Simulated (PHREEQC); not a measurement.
PHREEQC input (ion-association model, phreeqc.dat):

```
SOLUTION 1
  temp 45
  units mol/kgw
  pH 7 charge
  F 0.0373
  Na 0.017
  Si 0.00055
  N(-3) 0.0011
  Cl 0.00031
END
```

Output (species under 1e-08 mol/kgw left out):

```
Initial solution 1.

-----------------------------Solution composition------------------------------

	Elements           Molality       Moles

	Cl                3.100e-04   3.100e-04
	F                 3.730e-02   3.730e-02
	N(-3)             1.100e-03   1.100e-03
	Na                1.700e-02   1.700e-02
	Si                5.500e-04   5.500e-04

----------------------------Description of solution----------------------------

                                       pH  =   3.285      Charge balance
                                       pe  =   4.000
    Specific Conductance (µS/cm,  45°C)  = 2758
                        Density (g/cm³)  =   0.99111
                               Volume (L)  =   1.01014
                        Activity of water  =   0.999
                 Ionic strength (mol/kgw)  =   1.912e-02
                       Mass of water (kg)  =   1.000e+00
                 Total alkalinity (eq/kg)  =  -1.951e-02
                       Temperature (°C)  =  45.00
                  Electrical balance (eq)  =  -8.218e-17
 Percent error, 100*(Cat-|An|)/(Cat+|An|)  =  -0.00
                               Iterations  =   9
                                  Total H  = 1.110341e+02
                                  Total O  = 5.550622e+01

----------------------------Distribution of species----------------------------

                                               Log       Log       Log    mole V
   Species          Molality    Activity  Molality  Activity     Gamma  cm³/mol

   H+              5.841e-04   5.184e-04    -3.234    -3.285    -0.052      0.00
   H2O             5.551e+01   9.991e-01     1.744    -0.000     0.000     18.19
Cl            3.100e-04
   Cl-             3.100e-04   2.685e-04    -3.509    -3.571    -0.062     18.40
F             3.730e-02
   F-              1.608e-02   1.391e-02    -1.794    -1.857    -0.063     -1.29
   HF              1.565e-02   1.572e-02    -1.806    -1.804     0.002     13.21
   HF2-            1.077e-03   9.351e-04    -2.968    -3.029    -0.061     22.70
   SiF6-2          5.500e-04   3.179e-04    -3.260    -3.498    -0.238     43.61
   NaF             1.171e-04   1.177e-04    -3.931    -3.929     0.002      7.85
N(-3)         1.100e-03
   NH4+            1.100e-03   9.457e-04    -2.959    -3.024    -0.066     18.38
Na            1.700e-02
   Na+             1.688e-02   1.470e-02    -1.773    -1.833    -0.060     -0.52
   NaF             1.171e-04   1.177e-04    -3.931    -3.929     0.002      7.85
Si            5.500e-04
   SiF6-2          5.500e-04   3.179e-04    -3.260    -3.498    -0.238     43.61

------------------------------Saturation indices-------------------------------

  Phase               SI** log IAP   log K(318 K,   1 atm)

  Chalcedony       -5.31     -8.65   -3.33  SiO2
  H2(g)           -14.67    -17.80   -3.13  H2
  H2O(g)           -1.03     -0.00    1.03  H2O
  Halite           -6.99     -5.40    1.59  NaCl
  NH3(g)           -9.82     -8.41    1.41  NH3
  O2(g)           -47.72    -50.73   -3.01  O2
  Quartz           -4.94     -8.65   -3.70  SiO2
  SiO2(a)          -6.09     -8.65   -2.56  SiO2

**For a gas, SI = log10(fugacity). Fugacity = pressure * phi / 1 atm.
  For ideal gases, phi = 1.
```

Precipitation was switched off in this run. Species that the database lacks are ignored. Away from 25 °C the constants follow the database's enthalpies or fits; those with neither stay at their 25 °C values. SiF6-2 is the database's only silicon fluoride. Rows of some solids may be left out of the saturation table. The pe isn't typed and stays at its default of 4, so the indices of metals, sulfur and redox gases mean little. The printed conductance leaves out ions that have no diffusion coefficient in the database. Solids whose constants lack an enthalpy keep their 25 °C log K in the table.
